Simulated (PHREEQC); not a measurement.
Make-up at 25 °C: 0.25 mol Pb(NO3)2, 0.0015 mol MgSO4, 0.0014 mol H2SO4 and 0.043 mol NaCl per kg of water. Closed to the air; pH follows from the charge balance.

Equilibrium calculation in PHREEQC: ion-association model, wateq4f.dat.

**Question.** Give the saturation index SI = log(IAP/K) of Cotunnite (PbCl2), Mirabilite (Na2SO4:10H2O), before anything precipitates. Which could form?

**Answer.** Cotunnite -0.50; Mirabilite -5.80. All of them are undersaturated. (pH 2.68.)
